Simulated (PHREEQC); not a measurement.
Acid mine or pickling water (model solution)

Model water analysis in mmol/kgw, 85 °C, pH 3.03, pe 8.5:

```csv
constituent,mmol/kgw
Na,5.49
K,0.357
Ca,1.66
Mg,0.439
Cl,0.386
S(6),5.76
Sr,0.00108
Cu(2),0.0207
Zn,0.0564
```

Valence states are taken as typed.

Model: ion-association model, wateq4f.dat, run in PHREEQC.

Problem. Give the saturation index SI = log(IAP/K) of Gypsum (CaSO4:2H2O), Epsomite (MgSO4:7H2O), before anything precipitates. Which could form?

Solution. Gypsum -1.05; Epsomite -4.77. All of them are undersaturated. (pH 3.03.)

Constants without temperature data keep their 25 °C values here.
